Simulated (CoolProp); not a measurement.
A single-stage vapour-compression cycle with R1234ze(E): evaporating at 248.15 K (dew point), condensing at 269.15 K (bubble point), superheat 10 K, subcooling 5 K, compressor efficiency 0.6, no pressure losses. Each further row changes one setting.

Computed with CoolProp (reference Helmholtz-energy equation of state, Thol 2016).

| case | cooling COP | pressure ratio | discharge temperature (K) | refrigerating effect (kJ/kg) | volumetric capacity (kJ/m³) |
|---|---|---|---|---|---|
| as stated | 6.77 | 2.41 | 292.9 | 187 | 791 |
| evaporating temperature 253.15 K | 9.23 | 1.92 | 289.3 | 190 | 996 |
| condensing temperature 264.15 K | 9.05 | 1.98 | 285.2 | 193 | 818 |
| subcooling 10 K | 7.00 | 2.41 | 292.9 | 193 | 818 |
| superheat 20 K | 6.78 | 2.41 | 303.5 | 195 | 792 |
| compressor efficiency 0.5 | 5.64 | 2.41 | 299.0 | 187 | 791 |
